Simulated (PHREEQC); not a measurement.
Consider water at 25 °C with 0.063 mol LiBr and 0.013 mol Na2SO4 per kg of water. Closed to the air; pH follows from the charge balance.

Model: Pitzer model, pitzer.dat, run in PHREEQC.

Question: Give the saturation index SI = log(IAP/K) of Thenardite (Na2SO4), Mirabilite (Na2SO4:10H2O), before anything precipitates. Which could form?

Answer: Thenardite -5.46; Mirabilite -4.53. All of them are undersaturated.

A positive SI says that a solid can form, not how fast.
